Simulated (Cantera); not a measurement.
Charge: 1 mol c-C₄F₈, held at 1623 K and 0.00133 bar.

Equilibrium computed with Cantera from the NASA thermochemical tables; the gas is ideal and each condensed phase is pure. Candidate condensed phases: C; 13 gas species. The feed counts by its element totals alone. Gases not in the tables: C₂F₆ and larger saturated fluorocarbons. Rates play no part.

Base state: CF₄ 0.991, CF₂ 0.00634, F 0.00193, CF₃ 0.000646 (mole fractions); condensed: C(graphite).

**Question.** What changes in the equilibrium state with this change: temperature from 1623 K to 2225 K?

**Answer.** 
```tsv
species	before	after
F	0.00193	0.544
CF₂	0.00634	0.386
CF₄	0.991	0.0567
CF	8.83e-7	0.00681
C₂F₂	2.74e-9	1.13e-5
CF₃	0.000646	0.00691
C(graphite), mol	1.99	1.67
```

**Question.** What changes in the equilibrium state with this change: c-C₄F₈ replaced by CH₂F₂?

**Answer.** 
| species | before | after |
|---|---|---|
| HF | 0 | 1.000 |
| F | 0.00193 | 3.15e-5 |
| H₂ | 0 | 1.40e-5 |
| CF₄ | 0.991 | 7.01e-8 |
| CF₂ | 0.00634 | 1.69e-6 |
| CF₃ | 0.000646 | 2.80e-9 |
| C(graphite), mol | 1.99 | 1.000 |
Further candidate phases: C₆H₆, C₇H₈, C₈H₁₈.
